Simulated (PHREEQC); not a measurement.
PHREEQC input (ion-association model, phreeqc.dat):

```
SOLUTION 1
  temp 25
  units mol/kgw
  pH 7 charge
  S(6) 0.2303
  Cu(2) 0.0603
  Cl 0.17
  Na 0.46
  C(4) 1 CO2(g) -3.4
END
```

Output (species under 1e-12 mol/kgw left out):

```
Initial solution 1.

-----------------------------Solution composition------------------------------

	Elements           Molality       Moles

	C(4)              1.169e-05   1.169e-05  Equilibrium with CO2(g)
	Cl                1.700e-01   1.700e-01
	Cu(2)             6.030e-02   6.030e-02
	Na                4.600e-01   4.600e-01
	S(6)              2.303e-01   2.303e-01

----------------------------Description of solution----------------------------

                                       pH  =   1.928      Charge balance
                                       pe  =   4.000
    Specific Conductance (µS/cm,  25°C)  = 39055
                        Density (g/cm³)  =   1.03228
                               Volume (L)  =   1.01001
                        Activity of water  =   0.985
                 Ionic strength (mol/kgw)  =   6.395e-01
                       Mass of water (kg)  =   1.000e+00
                 Total alkalinity (eq/kg)  =  -5.000e-02
                       Total CO2 (mol/kg)  =   1.169e-05
                       Temperature (°C)  =  25.00
                  Electrical balance (eq)  =  -1.139e-12
 Percent error, 100*(Cat-|An|)/(Cat+|An|)  =  -0.00
                               Iterations  =   9
                                  Total H  = 1.110624e+02
                                  Total O  = 5.642744e+01

----------------------------Distribution of species----------------------------

                                               Log       Log       Log    mole V
   Species          Molality    Activity  Molality  Activity     Gamma  cm³/mol

   H+              1.559e-02   1.179e-02    -1.807    -1.928    -0.121      0.00
   OH-             1.379e-12   8.456e-13   -11.860   -12.073    -0.212     -2.69
   H2O             5.551e+01   9.854e-01     1.744    -0.006     0.000     18.07
C(4)          1.169e-05
   CO2             1.169e-05   1.355e-05    -4.932    -4.868     0.064     34.43
   CuHCO3+         2.354e-09   1.750e-09    -8.628    -8.757    -0.129     (0)
   HCO3-           7.422e-10   5.034e-10    -9.129    -9.298    -0.169     26.88
   NaHCO3          7.207e-11   8.351e-11   -10.142   -10.078     0.064      1.80
   (CO2)2          2.907e-12   3.368e-12   -11.537   -11.473     0.064     68.87
Cl            1.700e-01
   Cl-             1.667e-01   1.057e-01    -0.778    -0.976    -0.198     18.77
   CuCl+           3.119e-03   1.973e-03    -2.506    -2.705    -0.199      1.84
   CuCl2           9.665e-05   1.120e-04    -4.015    -3.951     0.064     31.02
   CuCl3-          6.638e-08   4.199e-08    -7.178    -7.377    -0.199     (0)
   CuCl4-2         1.128e-10   2.224e-11    -9.948   -10.653    -0.705     (0)
Cu(2)         6.030e-02
   Cu+2            2.982e-02   6.937e-03    -1.526    -2.159    -0.633    -25.33
   CuSO4           2.727e-02   3.159e-02    -1.564    -1.500     0.064     13.09
   CuCl+           3.119e-03   1.973e-03    -2.506    -2.705    -0.199      1.84
   CuCl2           9.665e-05   1.120e-04    -4.015    -3.951     0.064     31.02
   CuCl3-          6.638e-08   4.199e-08    -7.178    -7.377    -0.199     (0)
   CuOH+           9.162e-09   5.796e-09    -8.038    -8.237    -0.199     (0)
   CuHCO3+         2.354e-09   1.750e-09    -8.628    -8.757    -0.129     (0)
   CuCl4-2         1.128e-10   2.224e-11    -9.948   -10.653    -0.705     (0)
   Cu2(OH)2+2      4.813e-11   1.470e-11   -10.318   -10.833    -0.515     (0)
Na            4.600e-01
   Na+             4.114e-01   2.950e-01    -0.386    -0.530    -0.144     -0.53
   NaSO4-          4.862e-02   3.298e-02    -1.313    -1.482    -0.169     20.99
   NaHCO3          7.207e-11   8.351e-11   -10.142   -10.078     0.064      1.80
S(6)          2.303e-01
   SO4-2           1.200e-01   2.230e-02    -0.921    -1.652    -0.731     17.41
   NaSO4-          4.862e-02   3.298e-02    -1.313    -1.482    -0.169     20.99
   HSO4-           3.441e-02   2.558e-02    -1.463    -1.592    -0.129     40.95
   CuSO4           2.727e-02   3.159e-02    -1.564    -1.500     0.064     13.09

------------------------------Saturation indices-------------------------------

  Phase               SI** log IAP   log K(298 K,   1 atm)

  CO2(g)           -3.40     -4.87   -1.47  CO2	 Pressure   0.0 atm, phi 1.000
  H2(g)           -11.91    -15.01   -3.10  H2
  H2O(g)           -1.51     -0.01    1.50  H2O
  Halite           -3.08     -1.51    1.57  NaCl
  O2(g)           -59.49    -62.38   -2.89  O2

**For a gas, SI = log10(fugacity). Fugacity = pressure * phi / 1 atm.
  For ideal gases, phi = 1.
```

Precipitation was switched off in this run. Rows of some solids may be left out of the saturation table. The pe isn't typed and stays at its default of 4, so the indices of metals, sulfur and redox gases mean little.
